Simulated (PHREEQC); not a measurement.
## Brackish or sea water

A made-up water analysis in mmol/kgw, 25 °C, pH 6.63: Na 210; K 9.99; Ca 9.69; Mg 12.9; Cl 245; S(6) 12.5; Alkalinity (meq/kgw) 0.0379; Sr 0.029.

Valence states are taken as typed.

Model: Pitzer model, pitzer.dat, run in PHREEQC.

Each row changes one thing in this solution. No solid was allowed to form.

| case | HCO3- (mol/kgw) | CO2 (mol/kgw) | HSO4- (mol/kgw) | CO3-2 (mol/kgw) | MgOH+ (mol/kgw) | MgCO3 (mol/kgw) | SI of Gypsum (CaSO4:2H2O) | SI of Celestite (SrSO4) |
|---|---|---|---|---|---|---|---|---|
| as made | 3.81e-5 | 1.40e-5 | 6.28e-8 | 3.26e-8 | 2.56e-8 | 1.67e-8 | -0.71 | -1.17 |
| Mg from 12.9 to 25.8 mmol/kgw | 3.80e-5 | 1.34e-5 | 5.85e-8 | 3.49e-8 | 5.06e-8 | 3.17e-8 | -0.76 | -1.21 |
| Alkalinity from 0.0379 to 0.114 mmol/kgw | 0.000114 | 4.18e-5 | 6.28e-8 | 9.75e-8 | 2.56e-8 | 5.01e-8 | -0.71 | -1.17 |
| temperature from 25 to 35 °C at the same typed pH | 3.80e-5 | 1.25e-5 | 8.24e-8 | 3.89e-8 | 5.83e-8 | 2.20e-8 | -0.72 | -1.13 |
